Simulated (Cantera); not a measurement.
Standard-state values (1 bar) from the NASA 1993 polynomials, evaluated with Cantera. Values are per mole of reaction as written; species without (g) are pure solids or liquids, kept so even where they would boil at 1 bar.

4 NO2(g) + 3 Zr = 3 ZrO2(g) + 2 N2O(g)

| T (K) | ΔH° (kJ) | ΔS° (J/K) | ΔG° (kJ) | log10 K |
|---|---|---|---|---|
| 300 | (withheld) | (withheld) | (withheld) | (withheld) |
| 598 | (withheld) | (withheld) | (withheld) | (withheld) |
| 623 | -834.6 | 178.5 | -945.8 | 79.30 |
| 648 | -834.9 | 178.1 | -950.3 | 76.60 |
| 673 | -835.2 | 177.6 | -954.7 | 74.10 |
| 698 | -835.5 | 177.1 | -959.1 | 71.78 |
| 723 | -835.9 | 176.6 | -963.6 | 69.61 |
| 748 | -836.3 | 176.1 | -968.0 | 67.59 |
| 773 | (withheld) | (withheld) | (withheld) | (withheld) |
| 798 | -837.1 | 175.0 | -976.7 | 63.93 |
| 823 | -837.6 | 174.4 | -981.1 | 62.27 |
| 848 | (withheld) | (withheld) | (withheld) | (withheld) |

Complete the blanks.


- 300, ΔH° (kJ): -832.2
- 300, ΔS° (J/K): 183.9
- 300, ΔG° (kJ): -887.3
- 300, log10 K: 154.49
- 598, ΔH° (kJ): -834.3
- 598, ΔS° (J/K): 179.0
- 598, ΔG° (kJ): -941.3
- 598, log10 K: 82.22
- 773, ΔH° (kJ): -836.7
- 773, ΔS° (J/K): 175.5
- 773, ΔG° (kJ): -972.4
- 773, log10 K: 65.71
- 848, ΔH° (kJ): -838.0
- 848, ΔS° (J/K): 173.8
- 848, ΔG° (kJ): -985.5
- 848, log10 K: 60.70
